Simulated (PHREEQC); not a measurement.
PHREEQC input (ion-association model, phreeqc.dat):

```
SOLUTION 1
  temp 5
  units mmol/kgw
  pH 7 charge
  S(6) 0.42
  Mg 0.42
  C(4) 0.91
  Na 0.91
END
```

Output (species under 1e-12 mol/kgw left out):

```
Initial solution 1.

-----------------------------Solution composition------------------------------

	Elements           Molality       Moles

	C(4)              9.100e-04   9.100e-04
	Mg                4.200e-04   4.200e-04
	Na                9.100e-04   9.100e-04
	S(6)              4.200e-04   4.200e-04

----------------------------Description of solution----------------------------

                                       pH  =   8.439      Charge balance
                                       pe  =   4.000
    Specific Conductance (µS/cm,   5°C)  = 107
                        Density (g/cm³)  =   1.00008
                               Volume (L)  =   1.00005
                        Activity of water  =   1.000
                 Ionic strength (mol/kgw)  =   2.526e-03
                       Mass of water (kg)  =   1.000e+00
                 Total alkalinity (eq/kg)  =   9.100e-04
                       Total CO2 (mol/kg)  =   9.100e-04
                       Temperature (°C)  =   5.00
                  Electrical balance (eq)  =  -9.780e-17
 Percent error, 100*(Cat-|An|)/(Cat+|An|)  =  -0.00
                               Iterations  =   7
                                  Total H  = 1.110133e+02
                                  Total O  = 5.551062e+01

----------------------------Distribution of species----------------------------

                                               Log       Log       Log    mole V
   Species          Molality    Activity  Molality  Activity     Gamma  cm³/mol

   OH-             5.404e-07   5.120e-07    -6.267    -6.291    -0.023     -5.50
   H+              3.827e-09   3.640e-09    -8.417    -8.439    -0.022      0.00
   H2O             5.551e+01   1.000e+00     1.744    -0.000     0.000     18.02
C(4)          9.100e-04
   HCO3-           8.868e-04   8.414e-04    -3.052    -3.075    -0.023     22.38
   CO2             1.005e-05   1.006e-05    -4.998    -4.998     0.000     33.37
   CO3-2           7.957e-06   6.448e-06    -5.099    -5.191    -0.091     -8.57
   MgHCO3+         3.235e-06   3.066e-06    -5.490    -5.513    -0.023      4.62
   MgCO3           1.472e-06   1.472e-06    -5.832    -5.832     0.000    -17.06
   NaHCO3          4.598e-07   4.600e-07    -6.337    -6.337     0.000      1.80
   NaCO3-          3.700e-08   3.507e-08    -7.432    -7.455    -0.023     -4.08
Mg            4.200e-04
   Mg+2            4.009e-04   3.254e-04    -3.397    -3.488    -0.091    -20.97
   MgSO4           1.436e-05   1.437e-05    -4.843    -4.843     0.000      4.78
   MgHCO3+         3.235e-06   3.066e-06    -5.490    -5.513    -0.023      4.62
   MgCO3           1.472e-06   1.472e-06    -5.832    -5.832     0.000    -17.06
   MgOH+           4.931e-08   4.682e-08    -7.307    -7.330    -0.022     (0)
Na            9.100e-04
   Na+             9.082e-04   8.612e-04    -3.042    -3.065    -0.023     -2.93
   NaSO4-          1.299e-06   1.233e-06    -5.886    -5.909    -0.023     14.00
   NaHCO3          4.598e-07   4.600e-07    -6.337    -6.337     0.000      1.80
   NaCO3-          3.700e-08   3.507e-08    -7.432    -7.455    -0.023     -4.08
S(6)          4.200e-04
   SO4-2           4.043e-04   3.272e-04    -3.393    -3.485    -0.092     10.34
   MgSO4           1.436e-05   1.437e-05    -4.843    -4.843     0.000      4.78
   NaSO4-          1.299e-06   1.233e-06    -5.886    -5.909    -0.023     14.00
   HSO4-           8.212e-11   7.784e-11   -10.086   -10.109    -0.023     38.21

------------------------------Saturation indices-------------------------------

  Phase               SI** log IAP   log K(278 K,   1 atm)

  CO2(g)           -3.81     -5.00   -1.19  CO2
  H2(g)           -24.90    -27.93   -3.03  H2
  H2O(g)           -2.06     -0.00    2.06  H2O
  O2(g)           -40.71    -43.43   -2.71  O2

**For a gas, SI = log10(fugacity). Fugacity = pressure * phi / 1 atm.
  For ideal gases, phi = 1.
```

No solid was allowed to form. Species that the database lacks are ignored. Constants without temperature data keep their 25 °C values here. Rows of some solids may be left out of the saturation table. The pe isn't typed and stays at its default of 4, so the indices of metals, sulfur and redox gases mean little. Solids whose constants lack an enthalpy keep their 25 °C log K in the table.
